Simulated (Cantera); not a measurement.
A freely propagating, adiabatic, planar premixed flame of C2H4 : O2 : N2 = 1 : 2.73 : 10.3 (molar parts), equivalence ratio 1.1, unburnt at 375 K and 105 Torr; mixture-averaged transport, grid criteria slope 0.08 and curve 0.16, no radiation.

Cantera simulation using GRI-Mech 3.0 (53 species, 325 reactions); the numbers are that mechanism's predictions, not measurements. GRI-Mech 3.0 was tuned for natural gas; its chemistry of ethylene as a main component is partial and can be far from experiment. Burning velocities carry a grid error of a few per cent, more on coarse grids.

x: mole fraction of selected species; z is measured from the peak of heat release.

```json
[
 {"z (mm)": "-4.65", "T (K)": "375", "u (m/s)": "1.49", "x C2H4": "0.0713", "x O2": "0.195", "x CH4": "<1e-8", "x H2O2": "<1e-8", "x CH2": "<1e-8", "x CH3": "<1e-8"},
 {"z (mm)": "-3.10", "T (K)": "375", "u (m/s)": "1.49", "x C2H4": "0.0712", "x O2": "0.194", "x CH4": "1.34e-7", "x H2O2": "1.08e-8", "x CH2": "<1e-8", "x CH3": "1.30e-8"},
 {"z (mm)": "-2.33", "T (K)": "376", "u (m/s)": "1.49", "x C2H4": "0.0711", "x O2": "0.194", "x CH4": "1.35e-6", "x H2O2": "1.21e-7", "x CH2": "<1e-8", "x CH3": "1.01e-7"},
 {"z (mm)": "-1.55", "T (K)": "386", "u (m/s)": "1.54", "x C2H4": "0.0707", "x O2": "0.193", "x CH4": "2.58e-5", "x H2O2": "2.43e-6", "x CH2": "<1e-8", "x CH3": "1.52e-6"},
 {"z (mm)": "-0.776", "T (K)": "697", "u (m/s)": "2.84", "x C2H4": "0.0600", "x O2": "0.170", "x CH4": "0.000715", "x H2O2": "2.55e-5", "x CH2": "2.58e-6", "x CH3": "0.000363"},
 {"z (mm)": "-0.388", "T (K)": "?", "u (m/s)": "4.85", "x C2H4": "?", "x O2": "?", "x CH4": "?", "x H2O2": "?", "x CH2": "?", "x CH3": "?"},
 {"z (mm)": "0", "T (K)": "1590", "u (m/s)": "6.75", "x C2H4": "0.0116", "x O2": "0.0820", "x CH4": "0.000701", "x H2O2": "3.36e-6", "x CH2": "8.27e-5", "x CH3": "0.00120"},
 {"z (mm)": "0.388", "T (K)": "1826", "u (m/s)": "7.82", "x C2H4": "0.00146", "x O2": "0.0509", "x CH4": "0.000195", "x H2O2": "2.48e-7", "x CH2": "7.77e-5", "x CH3": "0.000431"},
 {"z (mm)": "0.776", "T (K)": "1898", "u (m/s)": "8.14", "x C2H4": "7.98e-5", "x O2": "0.0354", "x CH4": "2.79e-5", "x H2O2": "6.57e-8", "x CH2": "1.52e-5", "x CH3": "5.70e-5"},
 {"z (mm)": "1.55", "T (K)": "1926", "u (m/s)": "8.23", "x C2H4": "?", "x O2": "?", "x CH4": "?", "x H2O2": "?", "x CH2": "?", "x CH3": "?"},
 {"z (mm)": "3.10", "T (K)": "1948", "u (m/s)": "8.28", "x C2H4": "<1e-8", "x O2": "0.0209", "x CH4": "<1e-8", "x H2O2": "4.50e-8", "x CH2": "<1e-8", "x CH3": "<1e-8"},
 {"z (mm)": "6.21", "T (K)": "1969", "u (m/s)": "8.34", "x C2H4": "<1e-8", "x O2": "0.0195", "x CH4": "<1e-8", "x H2O2": "4.12e-8", "x CH2": "<1e-8", "x CH3": "<1e-8"},
 {"z (mm)": "12.4", "T (K)": "2000", "u (m/s)": "8.45", "x C2H4": "<1e-8", "x O2": "0.0186", "x CH4": "<1e-8", "x H2O2": "3.65e-8", "x CH2": "<1e-8", "x CH3": "<1e-8"}
]
```

### Question
Fill in the missing entries.

### Answer

- -0.388, T (K): 1164
- -0.388, x C2H4: 0.0369
- -0.388, x O2: 0.128
- -0.388, x CH4: 0.00112
- -0.388, x H2O2: 2.93e-5
- -0.388, x CH2: 2.32e-5
- -0.388, x CH3: 0.00107
- 1.55, x C2H4: 1.04e-7
- 1.55, x O2: 0.0251
- 1.55, x CH4: 2.50e-7
- 1.55, x H2O2: 4.86e-8
- 1.55, x CH2: 7.39e-8
- 1.55, x CH3: 3.26e-7
